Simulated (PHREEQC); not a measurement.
Part of a PHREEQC output (ion-association model, wateq4f.dat) (species under 1e-09 mol/kgw left out):

```
Initial solution 1.

-----------------------------Solution composition------------------------------

	Elements           Molality       Moles

	Cl                4.600e-01   4.600e-01
	Na                7.900e-02   7.900e-02
	S(6)              1.900e-03   1.900e-03
	Zn                2.300e-01   2.300e-01

----------------------------Description of solution----------------------------

                                       pH  =   7.882      Charge balance
                                       pe  =   4.000
                        Activity of water  =   0.989
                 Ionic strength (mol/kgw)  =   3.726e-01
                       Mass of water (kg)  =   1.000e+00
                 Total alkalinity (eq/kg)  =   7.520e-02
                       Temperature (°C)  =  90.00
                  Electrical balance (eq)  =   2.708e-11
 Percent error, 100*(Cat-|An|)/(Cat+|An|)  =   0.00
                               Iterations  =   8
                                  Total H  = 1.110876e+02
                                  Total O  = 5.558902e+01

----------------------------Distribution of species----------------------------

                                               Log       Log       Log    mole V
   Species          Molality    Activity  Molality  Activity     Gamma  cm³/mol

   OH-             4.511e-05   2.802e-05    -4.346    -4.553    -0.207     (0)
   H+              1.746e-08   1.311e-08    -7.758    -7.882    -0.125      0.00
   H2O             5.551e+01   9.895e-01     1.744    -0.005     0.000     18.66
Cl            4.600e-01
   Cl-             3.089e-01   1.943e-01    -0.510    -0.711    -0.201     (0)
   ZnCl+           8.791e-02   5.609e-02    -1.056    -1.251    -0.195     (0)
   ZnCl2           1.298e-02   1.415e-02    -1.887    -1.849     0.037     (0)
   ZnCl3-          6.659e-03   4.249e-03    -2.177    -2.372    -0.195     (0)
   ZnOHCl          4.544e-03   4.951e-03    -2.343    -2.305     0.037     (0)
   ZnCl4-2         3.173e-03   6.317e-04    -2.499    -3.199    -0.701     (0)
Na            7.900e-02
   Na+             7.888e-02   5.368e-02    -1.103    -1.270    -0.167     (0)
   NaSO4-          1.162e-04   7.883e-05    -3.935    -4.103    -0.168     (0)
S(6)          1.900e-03
   SO4-2           1.086e-03   2.089e-04    -2.964    -3.680    -0.716     (0)
   ZnSO4           6.908e-04   7.527e-04    -3.161    -3.123     0.037     (0)
   NaSO4-          1.162e-04   7.883e-05    -3.935    -4.103    -0.168     (0)
   Zn(SO4)2-2      3.578e-06   8.475e-07    -5.446    -6.072    -0.626     (0)
   HSO4-           2.230e-09   1.458e-09    -8.652    -8.836    -0.185     (0)
Zn            2.300e-01
   ZnCl+           8.791e-02   5.609e-02    -1.056    -1.251    -0.195     (0)
   ZnOH+           6.927e-02   4.832e-02    -1.159    -1.316    -0.156     (0)
   Zn+2            4.410e-02   1.019e-02    -1.356    -1.992    -0.636     (0)
   ZnCl2           1.298e-02   1.415e-02    -1.887    -1.849     0.037     (0)
   ZnCl3-          6.659e-03   4.249e-03    -2.177    -2.372    -0.195     (0)
   ZnOHCl          4.544e-03   4.951e-03    -2.343    -2.305     0.037     (0)
   ZnCl4-2         3.173e-03   6.317e-04    -2.499    -3.199    -0.701     (0)
   ZnSO4           6.908e-04   7.527e-04    -3.161    -3.123     0.037     (0)
   Zn(OH)2         6.709e-04   7.310e-04    -3.173    -3.136     0.037     (0)
   Zn(SO4)2-2      3.578e-06   8.475e-07    -5.446    -6.072    -0.626     (0)
   Zn(OH)3-        2.501e-07   1.745e-07    -6.602    -6.758    -0.156     (0)

------------------------------Saturation indices-------------------------------

  Phase               SI** log IAP   log K(363 K,   1 atm)

  Bianchite        -3.91     -5.70   -1.79  ZnSO4:6H2O
  Goslarite        -4.18     -5.70   -1.53  ZnSO4:7H2O
  H2(g)           -23.76    -27.15   -3.38  H2
  H2O(g)           -0.13     -0.00    0.13  H2O
  Halite           -3.68     -1.98    1.70  NaCl
  Mirabilite       -7.64     -6.27    1.38  Na2SO4:10H2O
  O2(g)           -17.76    -20.88   -3.11  O2
  Thenardite       -5.97     -6.22   -0.25  Na2SO4
  Zincite(c)        5.50     13.77    8.27  ZnO
  Zincosite        -6.16     -5.67    0.49  ZnSO4
  Zn(OH)2-a         1.31     13.76   12.45  Zn(OH)2
  Zn(OH)2-b         2.01     13.76   11.75  Zn(OH)2
  Zn(OH)2-c         1.56     13.76   12.20  Zn(OH)2
  Zn(OH)2-e         2.26     13.76   11.50  Zn(OH)2
  Zn(OH)2-g         2.05     13.76   11.71  Zn(OH)2
  Zn2(OH)2SO4       0.59      8.09    7.50  Zn2(OH)2SO4
  Zn2(OH)3Cl        3.74     18.94   15.20  Zn2(OH)3Cl
  Zn3O(SO4)2       -8.46      2.42   10.89  ZnO:2ZnSO4
  Zn4(OH)6SO4       7.22     35.62   28.40  Zn4(OH)6SO4
  Zn5(OH)8Cl2      13.14     51.64   38.50  Zn5(OH)8Cl2
  ZnCl2            -8.15     -3.41    4.74  ZnCl2
  ZnMetal         -30.92     -9.99   20.93  Zn
  ZnO(a)            2.46     13.77   11.31  ZnO
  ZnSO4:H2O        -3.71     -5.68   -1.97  ZnSO4:H2O

**For a gas, SI = log10(fugacity). Fugacity = pressure * phi / 1 atm.
  For ideal gases, phi = 1.
```

Q: What share of the S does its main species hold, and what mean charge does dissolved S carry?

A: SO4-2 holds 57 % of the S; over all its species the charge per S is -1.21.

This is a speciation only: nothing precipitates in the calculation. Examples of supersaturated solids here: Zincite(c) (slow to form). Others may be too. Constants without temperature data keep their 25 °C values here. Rows of some solids may be left out of the saturation table. The pe isn't typed and stays at its default of 4, so the indices of metals, sulfur and redox gases mean little. Solids whose constants lack an enthalpy keep their 25 °C log K in the table.
